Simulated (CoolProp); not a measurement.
A single-stage vapour-compression cycle with R1234ze(Z): evaporating at 282.15 K (dew point), condensing at 348.15 K (bubble point), superheat 0 K, subcooling 5 K, compressor efficiency 0.7, no pressure losses. Each further row changes one setting.

Computed with CoolProp (reference Helmholtz-energy equation of state, Akasaka 2019).

```tsv
case	cooling COP	pressure ratio	discharge temperature (K)	refrigerating effect (kJ/kg)	volumetric capacity (kJ/m³)
as stated	2.26	7.73	364.0	135	678
evaporating temperature 287.15 K	2.55	6.38	362.0	138	834
condensing temperature 343.15 K	2.53	6.82	358.6	142	714
subcooling 10 K	2.38	7.73	364.0	142	714
superheat 10 K	2.30	7.73	374.2	143	692
compressor efficiency 0.6	1.94	7.73	373.1	135	678
```
